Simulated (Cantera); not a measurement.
Cantera run:

```python
import numpy as np
import cantera as ct

gas_names = """
    O3 N CrO3 NO2
""".split()
cond_names = """
    Cr2N(s) CrN(s)
""".split()


def load(file, names, dense=False):
    # The tables refer to 1 bar. Condensed volumes are neglected.
    table = {s.name: s for s in ct.Species.list_from_file(file)}
    out = []
    for n in names:
        d = dict(table[n].input_data)
        d["thermo"] = dict(d["thermo"], **{"reference-pressure": 1e5})
        if dense:
            d["equation-of-state"] = {"model": "constant-volume", "density": "1e6 g/cm^3"}
        out.append(ct.Species.from_dict(d))
    return out


species = {s.name: s for s in load("nasa_gas.yaml", gas_names) + load("nasa_condensed.yaml", cond_names)}
# Each term lists the table entries of one substance; the one whose range holds T is used.
reactions = {
    'Cr2N + 2 O3(g) = N(g) + 2 CrO3(g)':
        [(-1, ['Cr2N(s)']), (-2, ['O3']), (1, ['N']), (2, ['CrO3'])],
    '2 CrN + 3 NO2(g) = 2 CrO3(g) + 5 N(g)':
        [(-2, ['CrN(s)']), (-3, ['NO2']), (2, ['CrO3']), (5, ['N'])],
}


def pick(names, T):
    return next(species[n] for n in names if species[n].thermo.min_temp <= T <= species[n].thermo.max_temp)


results = []
for label, terms in reactions.items():
    print(label)
    print("     T/K   dH/kJ  dS/(J/K)   dG/kJ   log10 K")
    for T in [300, 1025, 1075, 1125, 1175, 1225, 1275]:
        used = [(nu, pick(names, T)) for nu, names in terms]
        dH = sum(nu * s.thermo.h(T) for nu, s in used) / 1e6
        dS = sum(nu * s.thermo.s(T) for nu, s in used) / 1e3
        dG = dH - T * dS / 1e3
        logK = -dG * 1e6 / (ct.gas_constant * T * np.log(10))
        results.append((label, T, dH, dS, dG, logK, [s.name for _, s in used]))
        print(f"{T:8g} {dH:8.1f} {dS:8.1f} {dG:8.1f} {logK:8.2f}")
```

Output:

```
Cr2N + 2 O3(g) = N(g) + 2 CrO3(g)
     T/K   dH/kJ  dS/(J/K)   dG/kJ   log10 K
     300   -271.2    142.7   -314.0    54.67
    1025   -283.1    123.9   -410.1    20.90
    1075   -284.3    122.8   -416.3    20.23
    1125   -285.6    121.6   -422.4    19.61
    1175   -286.9    120.5   -428.5    19.05
    1225   -288.2    119.4   -434.5    18.53
    1275   -289.7    118.2   -440.4    18.04
2 CrN + 3 NO2(g) = 2 CrO3(g) + 5 N(g)
     T/K   dH/kJ  dS/(J/K)   dG/kJ   log10 K
     300   1909.6    504.0   1758.4  -306.17
    1025   1913.8    512.6   1388.4   -70.75
    1075   1913.6    512.4   1362.8   -66.22
    1125   1913.3    512.1   1337.2   -62.08
    1175   1912.9    511.8   1311.6   -58.30
    1225   1912.5    511.5   1286.0   -54.83
    1275   1912.0    511.1   1260.4   -51.64
```

Standard-state values (1 bar) from the NASA 1993 polynomials, evaluated with Cantera. Condensed species are held in their standard states even where they would react or evaporate.
